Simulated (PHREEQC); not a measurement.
NaOH is added in steps, without added water, to 1 kg of water holding 4.5 mol/kgw LiCl and 2.9e-05 mol/kgw H4SiO4, at 25 °C. CO2 from the air is kept out. No solid was allowed to form.

Base run: PHREEQC, Pitzer model, pitzer.dat. Each further column changes one thing. The table gives pH.

```
NaOH added (mol)   base  database phreeqc.dat, metal-ligand complexes left out  database phreeqc.dat, Debye-Hückel limiting law  database phreeqc.dat
----------------  -----  -----------------------------------------------------  -----------------------------------------------  --------------------
0                  5.97                                                   6.77                                                …                  6.77
0.0005625          9.78                                                  10.48                                                …                 10.48
0.0009375         10.01                                                  10.71                                                …                 10.71
0.0015            10.22                                                  10.92                                            10.15                 10.92
0.002063          10.36                                                  11.06                                            10.29                 11.06
0.002437          10.43                                                  11.13                                            10.36                 11.13
0.003             10.52                                                  11.22                                                …                 11.22
```

Question: Fill in the missing entries.

Answer: 
- 0, database phreeqc.dat, Debye-Hückel limiting law: 6.95
- 0.0005625, database phreeqc.dat, Debye-Hückel limiting law: 9.71
- 0.0009375, database phreeqc.dat, Debye-Hückel limiting law: 9.94
- 0.003, database phreeqc.dat, Debye-Hückel limiting law: 10.45

In brines, pH and single-ion activities rest on the MacInnes convention. The ionic strength passes 0.7 mol/kgw, the rough limit of the ion-association models, in part of: database phreeqc.dat, metal-ligand complexes left out; database phreeqc.dat, Debye-Hückel limiting law; database phreeqc.dat. pitzer.dat has no redox and few complexes: it carries them in its interaction parameters.
